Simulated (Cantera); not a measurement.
Charge: 1 mol SiC, 0.023 mol CO₂, 97 mol N₂, equilibrated at 1573 K and 1 atm.

Method: chemical equilibrium by Gibbs-energy minimisation in Cantera with the NASA 1993 tables (ideal gas, pure condensed phases). Candidate condensed phases: C, Si, SiC, SiO₂, Si₂N₂O, Si₃N₄; 34 gas species. Mutual solubility and eutectic melting of coexisting phases are not modelled. Rates play no part.

Base state: N₂ 1.000, CO 0.000297 (mole fractions); condensed: C(graphite) + Si₂N₂O(s) + Si₃N₄(s).

Problem. What changes in the equilibrium state with this change: CO₂ from 0.023 to 0.6 mol?

Solution. 
| species | before | after |
|---|---|---|
| N₂ | 1.000 | 0.993 |
| CO | 0.000297 | 0.00720 |
| C(graphite), mol | 0.994 | 0.900 |
| Si₂N₂O(s), mol | 0.0174 | 0.500 |
| Si₃N₄(s), mol | 0.322 | 0 |

Problem. What changes in the equilibrium state with this change: pressure from 1 atm to 1.00 Torr?

Solution. 
| species | before | after |
|---|---|---|
| N₂ | 1.000 | 1.000 |
| CO | 0.000297 | 0.000358 |
| SiO | 2.63e-7 | 0.000116 |
| C(graphite), mol | 0.994 | 0 |
| Si₂N₂O(s), mol | 0.0174 | 0 |
| Si₃N₄(s), mol | 0.322 | 0 |
| SiC(s), mol | 0 | 0.988 |
